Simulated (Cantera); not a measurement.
A Cantera script and its output.

```python
import numpy as np
import cantera as ct

gas = ct.Solution("gri30.yaml")
gas.TP = 300, 89000
flame = ct.CounterflowDiffusionFlame(gas, width=0.02)
flame.fuel_inlet.X, flame.fuel_inlet.T = {'C2H6': 1, 'N2': 1.6}, 475
flame.oxidizer_inlet.X, flame.oxidizer_inlet.T = {'O2': 0.21, 'N2': 0.79}, 800
flame.set_refine_criteria(ratio=3, slope=0.12, curve=0.24, prune=0.03)
show = ['OH', 'H', 'NO', 'CO', 'C2H2']

rows = []
print(f"{'mdot':>8s}{'a_max':>10s}{'a_mean':>10s}{'Tmax/K':>9s}" + "".join(f"{s:>11s}" for s in show) + "   (peak mole fractions)")
for i, mdot in enumerate([0.22, 0.32, 0.47, 0.68, 0.99, 1.4, 2.1, 3]):  # kg/m2/s on the oxidiser side
    flame.oxidizer_inlet.mdot, flame.fuel_inlet.mdot = mdot, 1.1 * mdot
    flame.solve(loglevel=0, auto=(i == 0))
    if flame.T.max() < max(475, 800) + 100:
        print(f"{mdot:8.3g}  no burning solution found from the previous one")
        break
    dT = np.abs(np.gradient(flame.T, flame.grid))
    rows.append([flame.strain_rate("max"), flame.strain_rate("mean"), flame.T.max(),
                 *(flame.X[gas.species_index(s)].max() for s in show), max(dT[0], dT[-1]) / dT.max()])
    print(f"{mdot:8.3g}{rows[-1][0]:10.1f}{rows[-1][1]:10.1f}{rows[-1][2]:9.1f}" + "".join(f"{x:11.3e}" for x in rows[-1][3:-1]))
```

It prints:

```
    mdot     a_max    a_mean   Tmax/K         OH          H         NO         CO       C2H2   (peak mole fractions)
    0.22     211.5      47.1   2102.8  8.238e-03  4.806e-03  3.112e-04  6.161e-02  3.171e-02
    0.32     299.2      68.6   2081.2  8.257e-03  5.168e-03  2.896e-04  6.118e-02  3.014e-02
    0.47     427.5     100.7   2058.7  8.200e-03  5.515e-03  2.646e-04  6.075e-02  2.842e-02
    0.68     602.5     145.7   2037.3  8.093e-03  5.819e-03  2.375e-04  6.039e-02  2.667e-02
    0.99     852.9     212.1   2015.2  7.931e-03  6.098e-03  2.065e-04  6.031e-02  2.475e-02
     1.4    1175.2     300.0   1991.7  7.680e-03  6.269e-03  1.740e-04  6.040e-02  2.268e-02
     2.1    1710.2     449.9   1960.4  7.264e-03  6.340e-03  1.329e-04  6.093e-02  1.981e-02
       3    2377.5     642.8   1926.3  6.735e-03  6.212e-03  9.504e-05  6.182e-02  1.676e-02
```

Detailed kinetics in Cantera: GRI-Mech 3.0 (53 species, 325 reactions). GRI-Mech 3.0 has no aromatics or soot, which form on the fuel side of real flames. The maximum strain rate includes the flame's own expansion and is several times the mean.
